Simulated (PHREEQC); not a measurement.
Dissolve 2.2 mol/kgw H2SO4, 0.065 mol/kgw H3BO3 and 0.83 mol/kgw KBr at 25 °C. Closed to the air; pH follows from the charge balance.

Equilibrium calculation in PHREEQC: Pitzer model, pitzer.dat.

```csv
quantity,before,after
pH,-0.87,-0.98
B(OH)4- (mol/kgw),1.94e-11,1.65e-11
"SI of Boric_acid,s (B(OH)3)",-1.25,-1.25
SI of KB5O8:4H2O (KB5O8:4H2O),-11.93,-12.00
```

Task: Name the change that produced these shifts.
A. H2SO4 from 2.2 to 1.1 mol/kgw
B. H2SO4 from 2.2 to 2.42 mol/kgw
C. H2SO4 left out
D. diluted 10-fold with water

Result: B, H2SO4 from 2.2 to 2.42 mol/kgw

Precipitation was switched off in this run. In brines, pH and single-ion activities rest on the MacInnes convention.
